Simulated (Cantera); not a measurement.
# SF₆ + H₂O + O₂ (abatement and gas-phase synthesis)

Input: 1 mol SF₆, 0.31 mol H₂O, 5.1 mol O₂, equilibrated at 0.133 bar.

Method: chemical equilibrium by Gibbs-energy minimisation in Cantera with the NASA 1993 tables (ideal gas, pure condensed phases). Candidate condensed phases: H₂O, H₂SO₄, S; 43 gas species. The tables' values for SOF₂, SF₅, SF₃ are old estimates; treat these amounts as uncertain. Rates play no part.

```
T (°C)  log p O₂  log p F  log p SF₆  log p HF  log p SO₂F₂  log p SF₄
------  --------  -------  ---------  --------  -----------  ---------
227        -0.99     <-12      -1.78     -1.91        -2.51       <-12
377        -0.99   -10.15      -1.78     -1.91        -2.51       <-12
527        -0.99    -7.19      -1.78     -1.91        -2.51     -10.34
677        -0.99    -5.16      -1.78     -1.91        -2.51      -7.99
827        -1.00    -3.69      -1.78     -1.91        -2.51      -6.28
977        -1.00    -2.60      -1.80     -1.92        -2.44      -4.97
1127       -1.05    -1.83      -1.94     -1.95        -2.19      -3.88
1277       -1.17    -1.39      -2.64     -2.03        -1.92      -3.22
```
log p: log10 of the partial pressure in bar; nothing condenses.

From 227 °C to 1277 °C nothing is condensed.
